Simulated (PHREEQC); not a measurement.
Part of a PHREEQC output (ion-association model, wateq4f.dat) (species under 1e-09 mol/kgw left out):

```
Initial solution 1.

-----------------------------Solution composition------------------------------

	Elements           Molality       Moles

	Ca                4.716e-03   4.716e-03
	Cl                6.036e-03   6.036e-03
	Cu(2)             3.714e-04   3.714e-04
	K                 5.652e-04   5.652e-04
	Mg                1.921e-03   1.921e-03
	Na                6.525e-03   6.525e-03
	S(6)              7.630e-03   7.630e-03

----------------------------Description of solution----------------------------

                                       pH  =   3.280
                                       pe  =  12.400
                        Activity of water  =   1.000
                 Ionic strength (mol/kgw)  =   2.856e-02
                       Mass of water (kg)  =   1.000e+00
                 Total alkalinity (eq/kg)  =  -7.817e-04
                       Temperature (°C)  =  25.00
                  Electrical balance (eq)  =   5.903e-04
 Percent error, 100*(Cat-|An|)/(Cat+|An|)  =   1.66
                               Iterations  =   4
                                  Total H  = 1.110132e+02
                                  Total O  = 5.553674e+01

----------------------------Distribution of species----------------------------

                                               Log       Log       Log    mole V
   Species          Molality    Activity  Molality  Activity     Gamma  cm³/mol

   H+              5.991e-04   5.248e-04    -3.223    -3.280    -0.057      0.00
   H2O             5.551e+01   9.995e-01     1.744    -0.000     0.000     18.07
Ca            4.716e-03
   Ca+2            3.566e-03   1.936e-03    -2.448    -2.713    -0.265     (0)
   CaSO4           1.146e-03   1.153e-03    -2.941    -2.938     0.003     (0)
   CaHSO4+         4.159e-06   3.545e-06    -5.381    -5.450    -0.069     (0)
Cl            6.036e-03
   Cl-             6.034e-03   5.115e-03    -2.219    -2.291    -0.072     (0)
   CuCl+           2.469e-06   2.099e-06    -5.607    -5.678    -0.071     (0)
   CuCl2           5.729e-09   5.767e-09    -8.242    -8.239     0.003     (0)
Cu(2)         3.714e-04
   Cu+2            2.766e-04   1.525e-04    -3.558    -3.817    -0.259     (0)
   CuSO4           9.231e-05   9.292e-05    -4.035    -4.032     0.003     (0)
   CuCl+           2.469e-06   2.099e-06    -5.607    -5.678    -0.071     (0)
   CuCl2           5.729e-09   5.767e-09    -8.242    -8.239     0.003     (0)
   CuOH+           3.416e-09   2.904e-09    -8.466    -8.537    -0.071     (0)
K             5.652e-04
   K+              5.537e-04   4.694e-04    -3.257    -3.328    -0.072     (0)
   KSO4-           1.147e-05   9.844e-06    -4.941    -5.007    -0.066     (0)
Mg            1.921e-03
   Mg+2            1.389e-03   7.659e-04    -2.857    -3.116    -0.258     (0)
   MgSO4           5.323e-04   5.358e-04    -3.274    -3.271     0.003     (0)
Na            6.525e-03
   Na+             6.429e-03   5.492e-03    -2.192    -2.260    -0.068     (0)
   NaSO4-          9.571e-05   8.216e-05    -4.019    -4.085    -0.066     (0)
S(6)          7.630e-03
   SO4-2           5.570e-03   2.985e-03    -2.254    -2.525    -0.271     (0)
   CaSO4           1.146e-03   1.153e-03    -2.941    -2.938     0.003     (0)
   MgSO4           5.323e-04   5.358e-04    -3.274    -3.271     0.003     (0)
   HSO4-           1.785e-04   1.523e-04    -3.748    -3.817    -0.069     (0)
   NaSO4-          9.571e-05   8.216e-05    -4.019    -4.085    -0.066     (0)
   CuSO4           9.231e-05   9.292e-05    -4.035    -4.032     0.003     (0)
   KSO4-           1.147e-05   9.844e-06    -4.941    -5.007    -0.066     (0)
   CaHSO4+         4.159e-06   3.545e-06    -5.381    -5.450    -0.069     (0)

------------------------------Saturation indices-------------------------------

  Phase               SI** log IAP   log K(298 K,   1 atm)

  Antlerite        -9.15     -0.86    8.29  Cu3(OH)4SO4
  Atacamite        -7.43     -0.09    7.34  Cu2(OH)3Cl
  Brochantite     -13.45      1.89   15.34  Cu4(OH)6SO4
  Brucite         -13.40      3.44   16.84  Mg(OH)2
  Chalcanthite     -3.70     -6.34   -2.64  CuSO4:5H2O
  Cu(OH)2          -5.90      2.74    8.64  Cu(OH)2
  CuOCuSO4        -15.13     -3.60   11.53  CuO:CuSO4
  CuSO4            -9.35     -6.34    3.01  CuSO4
  Epsomite         -3.50     -5.64   -2.14  MgSO4:7H2O
  Gypsum           -0.66     -5.24   -4.58  CaSO4:2H2O
  H2(g)           -31.36    -34.51   -3.15  H2
  H2O(g)           -1.51     -0.00    1.51  H2O
  Halite           -6.13     -4.55    1.58  NaCl
  Langite         -14.90      1.89   16.79  Cu4(OH)6SO4:H2O
  Melanothallite  -12.13     -8.40    3.73  CuCl2
  Mirabilite       -5.93     -7.05   -1.11  Na2SO4:10H2O
  O2(g)           -20.47    -23.36   -2.89  O2
  Portlandite     -18.95      3.85   22.80  Ca(OH)2
  Tenorite         -4.88      2.74    7.62  CuO
  Thenardite       -6.87     -7.05   -0.18  Na2SO4

**For a gas, SI = log10(fugacity). Fugacity = pressure * phi / 1 atm.
  For ideal gases, phi = 1.
```

Problem. What share of the Mg does its main species hold, and what mean charge does dissolved Mg carry?

Solution. Mg+2 holds 72 % of the Mg; over all its species the charge per Mg is 1.45.

No solid was allowed to form. Rows of some solids may be left out of the saturation table.
